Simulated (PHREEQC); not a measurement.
A solution holds 0.016 mol Pb(NO3)2 and 0.00061 mol NaNO3 per kg of water, at 20 °C. It is in equilibrium with CO2 at log p = -1 (atm). Otherwise closed; pH follows from the charge balance.

Model: ion-association model, phreeqc.dat, run in PHREEQC.

**Question.** Give the saturation index SI = log(IAP/K) of Pb(OH)2 (Pb(OH)2), Cerussite (PbCO3), before anything precipitates. Which could form?

**Answer.** Pb(OH)2 -2.54; Cerussite -0.19. All of them are undersaturated. (pH 3.99.)

A positive SI says that a solid can form, not how fast.
